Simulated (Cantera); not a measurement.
Input: 1 mol c-C₄F₈, equilibrated at 1448 K and 19000 Pa.

Equilibrium computed with Cantera from the NASA thermochemical tables; the gas is ideal and each condensed phase is pure. Candidate condensed phases: C; 13 gas species. The feed counts by its element totals alone. Gases not in the tables: C₂F₆ and larger saturated fluorocarbons. Kinetics and transport are ignored.

Base state: CF₄ 1.000, CF₂ 4.38e-5, CF₃ 2.47e-5 (mole fractions); condensed: C(graphite).

### Question
What changes in the equilibrium state with this change: temperature from 1448 K to 2098.15 K?

### Answer
```csv
species,before,after
CF₄,1.000,0.929
CF₂,4.38e-5,0.0534
F,2.75e-6,0.00940
CF,<1e-9,6.92e-5
C₂F₄,1.05e-8,1.21e-5
CF₃,2.47e-5,0.00783
"C(graphite), mol",2.00,1.95
```
The tables' values for C₂F₄ are old estimates; treat these amounts as uncertain.

### Question
What changes in the equilibrium state with this change: c-C₄F₈ replaced by CHF₃?

### Answer
```tsv
species	before	after
HF	0	0.667
CF₄	1.000	0.333
CF₂	4.38e-5	2.53e-5
CF₃	2.47e-5	1.08e-5
C(graphite), mol	2.00	0.500
```
Further candidate phases: C₆H₆, C₇H₈, C₈H₁₈.
